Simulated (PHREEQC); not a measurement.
PHREEQC input (ion-association model, phreeqc.dat):

```
SOLUTION 1
  temp 20
  units mol/kgw
  pH 7 charge
  F 0.1824
  N(-3) 0.06
  Si 0.0042
  B 0.0093
  S(6) 0.0012
END
```

Output (species under 1e-08 mol/kgw left out):

```
Initial solution 1.

-----------------------------Solution composition------------------------------

	Elements           Molality       Moles

	B                 9.300e-03   9.300e-03
	F                 1.824e-01   1.824e-01
	N(-3)             6.000e-02   6.000e-02
	S(6)              1.200e-03   1.200e-03
	Si                4.200e-03   4.200e-03

----------------------------Description of solution----------------------------

                                       pH  =   2.717      Charge balance
                                       pe  =   4.000
    Specific Conductance (µS/cm,  20°C)  = 5485
                        Density (g/cm³)  =   1.00088
                               Volume (L)  =   1.00408
                        Activity of water  =   0.997
                 Ionic strength (mol/kgw)  =   6.706e-02
                       Mass of water (kg)  =   1.000e+00
                 Total alkalinity (eq/kg)  =  -1.248e-01
                       Temperature (°C)  =  20.00
                  Electrical balance (eq)  =  -1.050e-11
 Percent error, 100*(Cat-|An|)/(Cat+|An|)  =  -0.00
                               Iterations  =  12
                                  Total H  = 1.113326e+02
                                  Total O  = 5.551106e+01

----------------------------Distribution of species----------------------------

                                               Log       Log       Log    mole V
   Species          Molality    Activity  Molality  Activity     Gamma  cm³/mol

   H+              2.277e-03   1.920e-03    -2.643    -2.717    -0.074      0.00
   H2O             5.551e+01   9.968e-01     1.744    -0.001     0.000     18.05
B             9.300e-03
   BF4-            9.255e-03   7.457e-03    -2.034    -2.127    -0.094     (0)
   BF3OH-          4.390e-05   3.537e-05    -4.358    -4.451    -0.094     (0)
   BF2(OH)2-       7.097e-07   5.718e-07    -6.149    -6.243    -0.094     (0)
   H3BO3           1.008e-08   1.023e-08    -7.997    -7.990     0.007     38.83
F             1.824e-01
   HF              6.922e-02   7.030e-02    -1.160    -1.153     0.007     12.26
   F-              3.368e-02   2.669e-02    -1.473    -1.574    -0.101     -1.18
   BF4-            9.255e-03   7.457e-03    -2.034    -2.127    -0.094     (0)
   HF2-            8.571e-03   6.905e-03    -2.067    -2.161    -0.094     22.01
   SiF6-2          4.200e-03   1.801e-03    -2.377    -2.745    -0.368     43.05
   BF3OH-          4.390e-05   3.537e-05    -4.358    -4.451    -0.094     (0)
   BF2(OH)2-       7.097e-07   5.718e-07    -6.149    -6.243    -0.094     (0)
N(-3)         6.000e-02
   NH4+            5.973e-02   4.657e-02    -1.224    -1.332    -0.108     17.96
   NH4SO4-         2.708e-04   2.182e-04    -3.567    -3.661    -0.094     36.41
S(6)          1.200e-03
   SO4-2           8.535e-04   3.637e-04    -3.069    -3.439    -0.370     14.62
   NH4SO4-         2.708e-04   2.182e-04    -3.567    -3.661    -0.094     36.41
   HSO4-           7.570e-05   6.099e-05    -4.121    -4.215    -0.094     40.11
Si            4.200e-03
   SiF6-2          4.200e-03   1.801e-03    -2.377    -2.745    -0.368     43.05

------------------------------Saturation indices-------------------------------

  Phase               SI** log IAP   log K(293 K,   1 atm)

  Chalcedony       -9.21    -12.82   -3.61  SiO2
  H2(g)           -13.47    -16.56   -3.09  H2
  H2O(g)           -1.64     -0.00    1.63  H2O
  NH3(g)           -9.92     -8.02    1.90  NH3
  O2(g)           -58.05    -60.90   -2.85  O2
  Quartz           -8.77    -12.82   -4.06  SiO2
  SiO2(a)         -10.07    -12.82   -2.75  SiO2

**For a gas, SI = log10(fugacity). Fugacity = pressure * phi / 1 atm.
  For ideal gases, phi = 1.
```

This is a speciation only: nothing precipitates in the calculation. SiF6-2 is the database's only silicon fluoride. Real BF4- forms and hydrolyses slowly; the run takes it at equilibrium. Rows of some solids may be left out of the saturation table. The pe isn't typed and stays at its default of 4, so the indices of metals, sulfur and redox gases mean little. The printed conductance leaves out ions that have no diffusion coefficient in the database.
